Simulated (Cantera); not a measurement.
Input (Python, Cantera) and output of one run.

```python
import numpy as np
import cantera as ct

gas_names = """
    C CH CH2 CH3 CH4 CN C2 C2H C2H2,acetylene C2H2,vinylidene C2H3,vinyl CH3CN C2H4 C2H5 C2H6 CCN CNC
    C2N2 C3 C3H3,propargyl C3H4,allene C3H4,propyne C3H4,cyclo- C3H5,allyl C3H6,propylene C3H6,cyclo-
    C3H7,n-propyl C3H7,i-propyl C3H8 C4 C4H2 C4H4,1,3-cyclo- C4H6,butadiene C4H6,2-butyne C4H6,cyclo-
    C4H8,1-butene C4H8,cis2-buten C4H8,tr2-butene C4H8,isobutene C4H8,cyclo- C4H9,n-butyl C4H9,i-butyl
    C4H9,s-butyl C4H9,t-butyl C4H10,isobutane C4H10,n-butane C4N2 C5 C5H6,1,3cyclo- C5H8,cyclo-
    C5H10,1-pentene C5H10,cyclo- C5H11,pentyl C5H11,t-pentyl C5H12,n-pentane C5H12,i-pentane
    CH3C(CH3)2CH3 C6H2 C6H5,phenyl C6H6 C6H10,cyclo- C6H12,1-hexene C6H12,cyclo- C6H13,n-hexyl
    C7H7,benzyl C7H8 C7H14,1-heptene C7H15,n-heptyl C7H16,n-heptane C8H8,styrene C8H10,ethylbenz
    C8H16,1-octene C8H17,n-octyl C8H18,isooctane C8H18,n-octane C9H19,n-nonyl C10H8,naphthale
    C10H21,n-decyl C12H9,o-bipheny C12H10,bipheny H HCN HCCN HNC H2 N NH NH2 NH3 N2 N2H2 N2H4 Ti
""".split()
cond_names = """
    C(gr) C6H6(L) C7H8(L) C8H18(L),n-octa Ti(a) Ti(b) Ti(L) TiC(s) TiC(L) TiN(s) TiN(L)
""".split()


def load(file, names, dense=False):
    # The tables refer to 1 bar. Condensed volumes are neglected.
    table = {s.name: s for s in ct.Species.list_from_file(file)}
    out = []
    for n in names:
        d = dict(table[n].input_data)
        d["thermo"] = dict(d["thermo"], **{"reference-pressure": 1e5})
        if dense:
            d["equation-of-state"] = {"model": "constant-volume", "density": "1e6 g/cm^3"}
        out.append(ct.Species.from_dict(d))
    return out


gas = ct.Solution(thermo="ideal-gas", species=load("nasa_gas.yaml", gas_names))
cond = {s.name: ct.Solution(thermo="fixed-stoichiometry", species=[s], name=s.name)
        for s in load("nasa_condensed.yaml", cond_names, dense=True)}
atoms = {
    'Ti(NMe2)4': {'Ti': 1, 'C': 8, 'H': 24, 'N': 4},
    'H2': {'H': 2},
    'N2': {'N': 2},
}
top_T = {'C(gr)': 4500}  # K; cautious upper limits of use, not melting points


def equilibrate(T, P, feed):
    n = {}
    for name, mol in feed.items():
        for a, k in atoms[name].items():
            n[a] = n.get(a, 0.0) + k * mol
    gas.TPX = T, P, n
    mass = sum(n.values()) * gas.mean_molecular_weight
    gas.equilibrate("TP")
    valid = [c for c in cond.values() if c.min_temp <= T <= top_T.get(c.name, c.max_temp)]
    mix = ct.Mixture([(gas, mass / gas.mean_molecular_weight)] + [(c, 0.0) for c in valid])
    mix.T, mix.P = T, P
    mix.equilibrate("TP", solver="vcs", rtol=1e-11, max_steps=5000)
    return mix


results = []
feed = {'Ti(NMe2)4': 1, 'H2': 1.1, 'N2': 31}  # mol
P = 74  # Pa
for T in [1175, 1250, 1325, 1400, 1475, 1550, 1625]:
    mix = equilibrate(T, P, feed)
    results.append((T, P, feed, dict(zip(mix.species_names, mix.species_moles))))
    x = sorted(zip(gas.X, gas.species_names), reverse=True)
    print(f"T = {T:g} K  P = {P:g} Pa  gas = {mix.phase_moles(0):.4g} mol")
    print("   x: " + "  ".join(f"{s} {v:.3e}" for v, s in x if v > 0.0001))
    print("   condensed (mol): " + ("  ".join(f"{mix.phase(i).name} {mix.phase_moles(i):.4g}"
          for i in range(1, mix.n_phases) if mix.phase_moles(i) > 1e-12) or "none"))
```

It prints:

```
T = 1175 K  P = 74 Pa  gas = 45.6 mol
   x: N2 7.127e-01  H2 2.873e-01
   condensed (mol): C(gr) 7.999  TiN(s) 1
T = 1250 K  P = 74 Pa  gas = 45.6 mol
   x: N2 7.127e-01  H2 2.872e-01
   condensed (mol): C(gr) 7.997  TiN(s) 1
T = 1325 K  P = 74 Pa  gas = 45.6 mol
   x: N2 7.126e-01  H2 2.872e-01  HCN 1.180e-04
   condensed (mol): C(gr) 7.995  TiN(s) 1
T = 1400 K  P = 74 Pa  gas = 46.1 mol
   x: N2 7.157e-01  H2 2.840e-01  HCN 2.237e-04
   condensed (mol): C(gr) 6.989  TiC(s) 1
T = 1475 K  P = 74 Pa  gas = 46.11 mol
   x: N2 7.155e-01  H2 2.838e-01  HCN 3.982e-04  H 2.540e-04
   condensed (mol): C(gr) 6.981  TiC(s) 1
T = 1550 K  P = 74 Pa  gas = 46.11 mol
   x: N2 7.153e-01  H2 2.834e-01  HCN 6.695e-04  H 6.164e-04
   condensed (mol): C(gr) 6.968  TiC(s) 1
T = 1625 K  P = 74 Pa  gas = 46.13 mol
   x: N2 7.148e-01  H2 2.827e-01  H 1.379e-03  HCN 1.071e-03
   condensed (mol): C(gr) 6.948  TiC(s) 1
```

Cantera equilibrium calculation (NASA polynomials, part measured and part estimated; ideal gas, pure solids and liquids). The feed counts by its element totals alone. TiN, TiC: taken at fixed stoichiometry. Condensed phases not in the tables: solid solutions among these carbides, nitrides and lower oxides.
